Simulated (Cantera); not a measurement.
Input (Python, Cantera):

```python
import numpy as np
import cantera as ct

gas = ct.Solution("gri30.yaml")
gas.TPX = 675, 210000, {'C2H6': 1, 'O2': 2.92, 'N2': 15}
inlet = ct.Reservoir(gas, clone=True)
gas.equilibrate("HP")  # start burning
reactor = ct.IdealGasConstPressureReactor(gas, energy="on", clone=False)
exhaust = ct.Reservoir(gas, clone=True)
tau = [0.064, 0.033, 0.017, 0.0091, 0.0048, 0.0025, 0.0013, 0.00068, 0.00036, 0.00019, 9.8e-05, 5.1e-05, 2.7e-05][0]
for a, b in ((inlet, reactor), (reactor, exhaust)):
    ct.MassFlowController(a, b, mdot=lambda t: reactor.mass / tau)
net = ct.ReactorNet([reactor])
show = ['C2H6', 'O2', 'NO2', 'N2O', 'HCN', 'C2H4', 'OH']

rows = []
print(f"{'tau/s':>10s}{'T/K':>9s}" + "".join(f"{s:>11s}" for s in show))
for tau in [0.064, 0.033, 0.017, 0.0091, 0.0048, 0.0025, 0.0013, 0.00068, 0.00036, 0.00019, 9.8e-05, 5.1e-05, 2.7e-05]:
    net.initial_time = 0.0
    net.advance(30 * tau)
    before = gas.X
    net.advance(40 * tau)
    drift = np.max(np.abs(gas.X - before) / (gas.X + 1e-9))
    rows.append([gas.T, *gas[show].X, drift])
    print(f"{tau:10.3e}{gas.T:9.1f}" + "".join(f"{x:11.3e}" for x in gas[show].X))
```

It prints:

```
     tau/s      T/K       C2H6         O2        NO2        N2O        HCN       C2H4         OH
 6.400e-02   2151.8  3.662e-07  2.049e-04  9.176e-09  2.946e-08  2.816e-06  7.131e-07  1.043e-03
 3.300e-02   2146.1  6.450e-07  3.197e-04  1.140e-08  3.756e-08  3.825e-06  1.197e-06  1.302e-03
 1.700e-02   2138.5  1.122e-06  4.968e-04  1.388e-08  4.711e-08  5.015e-06  1.945e-06  1.622e-03
 9.100e-03   2129.2  1.872e-06  7.432e-04  1.630e-08  5.703e-08  6.309e-06  2.995e-06  1.973e-03
 4.800e-03   2117.1  3.149e-06  1.102e-03  1.859e-08  6.754e-08  7.825e-06  4.562e-06  2.374e-03
 2.500e-03   2101.9  5.360e-06  1.608e-03  2.039e-08  7.788e-08  9.621e-06  6.914e-06  2.805e-03
 1.300e-03   2083.5  9.216e-06  2.295e-03  2.131e-08  8.717e-08  1.179e-05  1.048e-05  3.226e-03
 6.800e-04   2062.0  1.606e-05  3.212e-03  2.115e-08  9.500e-08  1.454e-05  1.610e-05  3.588e-03
 3.600e-04   2037.6  2.861e-05  4.462e-03  1.995e-08  1.014e-07  1.826e-05  2.564e-05  3.829e-03
 1.900e-04   2007.7  5.408e-05  6.380e-03  1.783e-08  1.066e-07  2.373e-05  4.464e-05  3.866e-03
 9.800e-05   1961.6  1.199e-04  1.018e-02  1.460e-08  1.079e-07  3.196e-05  9.773e-05  3.457e-03
 5.100e-05    675.0  5.285e-02  1.543e-01  8.486e-20  3.297e-22  7.782e-20  2.559e-17  3.325e-24
 2.700e-05    675.0  5.285e-02  1.543e-01  1.084e-22  4.216e-25  9.946e-23  5.125e-20  1.774e-24
```

Cantera simulation using GRI-Mech 3.0 (53 species, 325 reactions); the numbers are that mechanism's predictions, not measurements.
